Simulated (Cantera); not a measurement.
A freely propagating, adiabatic, planar premixed flame of C2H4 : O2 : N2 = 1 : 3.75 : 14.1 (molar parts), unburnt at 300 K and 1.00 bar; mixture-averaged transport, grid criteria slope 0.08 and curve 0.16, no radiation.

Computed with Cantera and GRI-Mech 3.0 (53 species, 325 reactions). GRI-Mech 3.0 was tuned for natural gas; its chemistry of ethylene as a main component is partial and can be far from experiment. Burning velocities carry a grid error of a few per cent, more on coarse grids.

x: mole fraction of selected species; z is measured from the peak of heat release.

```json
[
 {"z (mm)": "-0.881", "T (K)": "300", "u (m/s)": "0.650", "x C2H4": "0.0530", "x O2": "0.199", "x NO": "<1e-8", "x HCO": "<1e-8", "x CO": "5.28e-7", "x C2H6": "<1e-8"},
 {"z (mm)": "-0.588", "T (K)": "300", "u (m/s)": "0.651", "x C2H4": "0.0530", "x O2": "0.199", "x NO": "<1e-8", "x HCO": "<1e-8", "x CO": "?", "x C2H6": "<1e-8"},
 {"z (mm)": "-0.441", "T (K)": "302", "u (m/s)": "0.654", "x C2H4": "0.0530", "x O2": "0.199", "x NO": "<1e-8", "x HCO": "<1e-8", "x CO": "4.43e-5", "x C2H6": "6.42e-8"},
 {"z (mm)": "-0.294", "T (K)": "319", "u (m/s)": "0.693", "x C2H4": "0.0527", "x O2": "0.197", "x NO": "<1e-8", "x HCO": "<1e-8", "x CO": "0.000593", "x C2H6": "1.71e-6"},
 {"z (mm)": "-0.147", "T (K)": "626", "u (m/s)": "1.38", "x C2H4": "0.0442", "x O2": "0.175", "x NO": "1.66e-7", "x HCO": "6.14e-7", "x CO": "0.0129", "x C2H6": "0.000105"},
 {"z (mm)": "-0.0734", "T (K)": "1064", "u (m/s)": "2.37", "x C2H4": "0.0264", "x O2": "0.139", "x NO": "7.31e-7", "x HCO": "2.36e-5", "x CO": "0.0344", "x C2H6": "0.000204"},
 {"z (mm)": "0", "T (K)": "1460", "u (m/s)": "3.29", "x C2H4": "0.00747", "x O2": "0.0992", "x NO": "1.76e-6", "x HCO": "7.20e-5", "x CO": "0.0556", "x C2H6": "4.29e-5"},
 {"z (mm)": "0.0734", "T (K)": "1652", "u (m/s)": "3.73", "x C2H4": "0.000692", "x O2": "0.0750", "x NO": "3.34e-6", "x HCO": "3.04e-5", "x CO": "0.0590", "x C2H6": "1.04e-6"},
 {"z (mm)": "0.147", "T (K)": "1718", "u (m/s)": "3.87", "x C2H4": "2.62e-5", "x O2": "0.0640", "x NO": "4.98e-6", "x HCO": "3.25e-6", "x CO": "0.0506", "x C2H6": "<1e-8"},
 {"z (mm)": "0.294", "T (K)": "1789", "u (m/s)": "4.00", "x C2H4": "2.77e-8", "x O2": "0.0555", "x NO": "7.79e-6", "x HCO": "7.68e-8", "x CO": "0.0358", "x C2H6": "<1e-8"},
 {"z (mm)": "0.588", "T (K)": "1878", "u (m/s)": "4.17", "x C2H4": "<1e-8", "x O2": "0.0498", "x NO": "1.24e-5", "x HCO": "3.11e-8", "x CO": "0.0238", "x C2H6": "<1e-8"},
 {"z (mm)": "1.18", "T (K)": "1973", "u (m/s)": "4.35", "x C2H4": "<1e-8", "x O2": "0.0464", "x NO": "1.92e-5", "x HCO": "1.28e-8", "x CO": "0.0174", "x C2H6": "<1e-8"},
 {"z (mm)": "2.35", "T (K)": "2057", "u (m/s)": "4.51", "x C2H4": "<1e-8", "x O2": "0.0438", "x NO": "?", "x HCO": "<1e-8", "x CO": "?", "x C2H6": "<1e-8"}
]
```

Q: What belongs in the gaps?

A: 
- -0.588, x CO: 8.58e-6
- 2.35, x NO: 2.93e-5
- 2.35, x CO: 0.0123
